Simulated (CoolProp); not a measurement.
The fluid at 298.15 K and 6.02 MPa is throttled through a valve to 2.27 MPa with no heat exchange. The same conditions are run with several fluids, on thermodynamics alone (safety and materials aside).

Computed with CoolProp (reference Helmholtz-energy equation of state of each fluid (C3F8 (R218): Lemmon 2006; R1234ze(Z): Akasaka 2019; propyne: Polt 1992; propylene: Lemmon 2013; propylene glycol: Eisenbach 2021)). The equations of Platzer and Polt are older, rougher fits.

Rank C3F8 (R218), R1234ze(Z), propyne, propylene, propylene glycol by temperature change (K), highest first.

propylene glycol (+1.1), R1234ze(Z) (+0.9), propyne (+0.6), propylene (+0.1), C3F8 (R218) (-0.2)

| fluid | final density (kg/m³) |
|---|---|
| C3F8 (R218) | 1350 |
| R1234ze(Z) | 1230 |
| propyne | 613 |
| propylene | 510 |
| propylene glycol | 1030 |
